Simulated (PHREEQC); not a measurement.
PHREEQC input (ion-association model, wateq4f.dat):

```
SOLUTION 1
  temp 25
  units mol/kgw
  pH 7 charge
  N(5) 0.06
  Cu(2) 0.03
  Cl 0.0121
  Fe(3) 0.0023
END
```

Output (species under 1e-10 mol/kgw left out):

```
Initial solution 1.

-----------------------------Solution composition------------------------------

	Elements           Molality       Moles

	Cl                1.210e-02   1.210e-02
	Cu(2)             3.000e-02   3.000e-02
	Fe(3)             2.300e-03   2.300e-03
	N(5)              6.000e-02   6.000e-02

----------------------------Description of solution----------------------------

                                       pH  =   2.294      Charge balance
                                       pe  =   4.000
                        Activity of water  =   0.998
                 Ionic strength (mol/kgw)  =   1.063e-01
                       Mass of water (kg)  =   1.000e+00
                 Total alkalinity (eq/kg)  =  -9.800e-03
                       Temperature (°C)  =  25.00
                  Electrical balance (eq)  =   7.270e-13
 Percent error, 100*(Cat-|An|)/(Cat+|An|)  =   0.00
                               Iterations  =  11
                                  Total H  = 1.110196e+02
                                  Total O  = 5.568719e+01

----------------------------Distribution of species----------------------------

                                               Log       Log       Log    mole V
   Species          Molality    Activity  Molality  Activity     Gamma  cm³/mol

   H+              6.176e-03   5.082e-03    -2.209    -2.294    -0.085      0.00
   H2O             5.551e+01   9.981e-01     1.744    -0.001     0.000     18.07
Cl            1.210e-02
   Cl-             1.158e-02   8.798e-03    -1.936    -2.056    -0.119     (0)
   CuCl+           3.612e-04   2.762e-04    -3.442    -3.559    -0.116     (0)
   FeCl+2          1.492e-04   5.501e-05    -3.826    -4.260    -0.433     (0)
   FeCl2+          2.779e-06   2.162e-06    -5.556    -5.665    -0.109     (0)
   CuCl2           1.274e-06   1.305e-06    -5.895    -5.884     0.011     (0)
   FeCl3           1.856e-09   1.902e-09    -8.731    -8.721     0.011     (0)
Cu(2)         3.000e-02
   Cu+2            2.964e-02   1.166e-02    -1.528    -1.933    -0.405     (0)
   CuCl+           3.612e-04   2.762e-04    -3.442    -3.559    -0.116     (0)
   CuCl2           1.274e-06   1.305e-06    -5.895    -5.884     0.011     (0)
   CuOH+           2.995e-08   2.291e-08    -7.524    -7.640    -0.116     (0)
   Cu2(OH)2+2      6.275e-10   2.297e-10    -9.202    -9.639    -0.437     (0)
Fe(3)         2.300e-03
   Fe+3            1.197e-03   2.070e-04    -2.922    -3.684    -0.762     (0)
   FeOH+2          7.118e-04   2.625e-04    -3.148    -3.581    -0.433     (0)
   FeCl+2          1.492e-04   5.501e-05    -3.826    -4.260    -0.433     (0)
   Fe2(OH)2+4      1.034e-04   1.855e-06    -3.985    -5.732    -1.746     (0)
   Fe(OH)2+        2.176e-05   1.707e-05    -4.662    -4.768    -0.105     (0)
   Fe3(OH)4+5      3.541e-06   6.616e-09    -5.451    -8.179    -2.729     (0)
   FeCl2+          2.779e-06   2.162e-06    -5.556    -5.665    -0.109     (0)
   FeCl3           1.856e-09   1.902e-09    -8.731    -8.721     0.011     (0)
   Fe(OH)3         4.215e-10   4.319e-10    -9.375    -9.365     0.011     (0)
N(5)          6.000e-02
   NO3-            6.000e-02   4.490e-02    -1.222    -1.348    -0.126     (0)

------------------------------Saturation indices-------------------------------

  Phase               SI** log IAP   log K(298 K,   1 atm)

  Atacamite        -6.38      0.96    7.34  Cu2(OH)3Cl
  Cu(OH)2          -5.99      2.65    8.64  Cu(OH)2
  Cu2(OH)3NO3      -7.57      1.67    9.24  Cu2(OH)3NO3
  Fe(OH)2.7Cl.3     4.93      1.89   -3.04  Fe(OH)2.7Cl0.3
  Fe(OH)3(a)       -1.70      3.20    4.89  Fe(OH)3
  Goethite          4.20      3.20   -1.00  FeOOH
  H2(g)           -12.59    -15.74   -3.15  H2
  H2O(g)           -1.51     -0.00    1.51  H2O
  Hematite         10.40      6.39   -4.01  Fe2O3
  Maghemite         0.01      6.39    6.39  Fe2O3
  Melanothallite   -9.77     -6.04    3.73  CuCl2
  O2(g)           -58.01    -60.91   -2.89  O2
  Tenorite         -4.97      2.65    7.62  CuO

**For a gas, SI = log10(fugacity). Fugacity = pressure * phi / 1 atm.
  For ideal gases, phi = 1.
```

Precipitation was switched off in this run. Saturation is exceeded, for instance for Hematite (slow to form), Goethite (slow to form); the values hold only as long as no solid forms. Rows of some solids may be left out of the saturation table. The pe isn't typed and stays at its default of 4, so the indices of metals, sulfur and redox gases mean little.
